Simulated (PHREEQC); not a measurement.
Predominance of Fe at 40 °C: total Fe 2e-08 mol/kgw, in an inert sodium salt; pH is set by adding NaOH or an inert acid, and the ionic strength runs from 0.10 to 0.23 mol/kgw over the map. No CO2 enters from the air. The second axis is log10 of total F in mol/kgw; Fe is present as Fe(3), under 0.21 atm of O2. Solids allowed: Goethite. Others were left out.  Each point names the form that holds most of the Fe.

Computed with PHREEQC (ion-association model, wateq4f.dat).

```
log total F | pH from 1 to 9 in steps of 0.5
  -2.6 | c  c  d  d  d  f  f  a  a  a  a  a  a  a  a  a  a
 -3.02 | c  c  c  d  d  d  a  a  a  a  a  a  a  a  a  a  a
 -3.43 | c  c  c  d  d  a  a  a  a  a  a  a  a  a  a  a  a
 -3.85 | b  c  c  c  c  a  a  a  a  a  a  a  a  a  a  a  a
 -4.27 | b  b  c  c  a  a  a  a  a  a  a  a  a  a  a  a  a
 -4.68 | b  b  b  c  a  a  a  a  a  a  a  a  a  a  a  a  a
  -5.1 | b  b  b  e  a  a  a  a  a  a  a  a  a  a  a  a  a
 -5.52 | b  b  b  e  a  a  a  a  a  a  a  a  a  a  a  a  a
 -5.93 | b  b  b  e  a  a  a  a  a  a  a  a  a  a  a  a  a
 -6.35 | b  b  b  e  a  a  a  a  a  a  a  a  a  a  a  a  a
 -6.77 | b  b  b  e  a  a  a  a  a  a  a  a  a  a  a  a  a
 -7.18 | b  b  b  e  a  a  a  a  a  a  a  a  a  a  a  a  a
  -7.6 | b  b  b  e  a  a  a  a  a  a  a  a  a  a  a  a  a
```

Key: a = Goethite (solid), b = Fe+3, c = FeF+2, d = FeF2+, e = FeOH+2, f = FeF3 (aq).

Phases and species missing from the database can't appear, and slow reactions may keep a real system off this map. Constants without temperature data keep their 25 °C values here. Fluoro complexes past AlF4- and FeF3 are missing from the database.
